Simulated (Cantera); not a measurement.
A Cantera script and its output.

```python
import numpy as np
import cantera as ct

gas = ct.Solution("gri30.yaml")
gas.TPX = 1000, 580000, {'C2H4': 0.0055, 'O2': 0.031, 'N2': 1}
reactor = ct.IdealGasConstPressureReactor(gas, energy="off", clone=False)
net = ct.ReactorNet([reactor])
net.rtol, net.atol = 1e-08, 1e-18
show = ['C2H4', 'O2', 'O', 'CH4', 'HCN', 'CO2', 'H2']
times = np.geomspace(1e-05, 1, 14)

steps = ct.SolutionArray(gas, extra=["t"])
rows = []
print(f"{'t/s':>10s}{'T/K':>9s}{'P/Pa':>11s}" + "".join(f"{s:>11s}" for s in show))
for t in times:
    while net.time < t:
        t_next = net.step()
        steps.append(gas.state, t=t_next)
    rows.append([np.interp(t, steps.t, y) for y in (steps.T, steps.P, *steps(*show).X.T)])
    print(f"{t:10.3e}{rows[-1][0]:9.1f}{rows[-1][1]:11.4g}" + "".join(f"{x:11.3e}" for x in rows[-1][2:]))
rate = np.gradient(steps.T, steps.t)
print("integrator steps:", len(steps.t))
if steps.T.max() > steps.T[0] + 200:
    print(f"time of steepest temperature rise: {steps.t[rate.argmax()]:.4e} s")
gas.TPX = 1000, 580000, {'C2H4': 0.0055, 'O2': 0.031, 'N2': 1}
gas.equilibrate("TP")
print(f"equilibrium (TP): T = {gas.T:.1f} K  " + "  ".join(f"{s} {gas[s].X[0]:.3e}" for s in show))
```

Output:

```
       t/s      T/K       P/Pa       C2H4         O2          O        CH4        HCN        CO2         H2
 1.000e-05   1000.0    5.8e+05  5.306e-03  2.991e-02  2.480e-18  9.447e-20  1.173e-31  1.575e-25  7.832e-13
 2.424e-05   1000.0    5.8e+05  5.306e-03  2.991e-02  2.739e-18  6.627e-19  3.496e-31  1.304e-24  1.899e-12
 5.878e-05   1000.0    5.8e+05  5.306e-03  2.991e-02  2.808e-18  4.421e-18  9.402e-31  9.670e-24  4.604e-12
 1.425e-04   1000.0    5.8e+05  5.306e-03  2.991e-02  2.936e-18  2.772e-17  2.404e-30  6.520e-23  1.116e-11
 3.455e-04   1000.0    5.8e+05  5.306e-03  2.991e-02  3.213e-18  1.607e-16  6.122e-30  4.112e-22  2.706e-11
 8.377e-04   1000.0    5.8e+05  5.306e-03  2.991e-02  3.795e-18  8.849e-16  1.603e-29  2.636e-21  6.561e-11
 2.031e-03   1000.0    5.8e+05  5.306e-03  2.991e-02  4.799e-18  4.461e-15  4.438e-29  1.792e-20  1.591e-10
 4.924e-03   1000.0    5.8e+05  5.306e-03  2.991e-02  6.002e-18  1.896e-14  1.298e-28  1.279e-19  3.857e-10
 1.194e-02   1000.0    5.8e+05  5.306e-03  2.991e-02  7.191e-18  6.595e-14  3.959e-28  9.213e-19  9.350e-10
 2.894e-02   1000.0    5.8e+05  5.306e-03  2.991e-02  9.820e-18  2.126e-13  1.354e-27  6.601e-18  2.267e-09
 7.017e-02   1000.0    5.8e+05  5.306e-03  2.991e-02  1.957e-17  8.121e-13  6.180e-27  5.260e-17  5.496e-09
 1.701e-01   1000.0    5.8e+05  5.306e-03  2.991e-02  8.806e-17  5.515e-12  5.123e-26  6.278e-16  1.333e-08
 4.125e-01   1000.0    5.8e+05  5.306e-03  2.991e-02  2.947e-15  2.042e-10  2.057e-24  3.147e-14  3.235e-08
 1.000e+00   1000.0    5.8e+05  5.635e-07  1.652e-02  3.364e-08  2.612e-06  6.441e-13  5.522e-03  5.117e-05
integrator steps: 1461
equilibrium (TP): T = 1000.0 K  C2H4 9.263e-71  O2 1.398e-02  O 7.771e-12  CH4 9.373e-45  HCN 2.449e-32  CO2 1.061e-02  H2 3.278e-12
```

Model: GRI-Mech 3.0 (53 species, 325 reactions), integrated in Cantera. GRI-Mech 3.0 was tuned for natural gas; its chemistry of ethylene as a main component is partial and can be far from experiment.
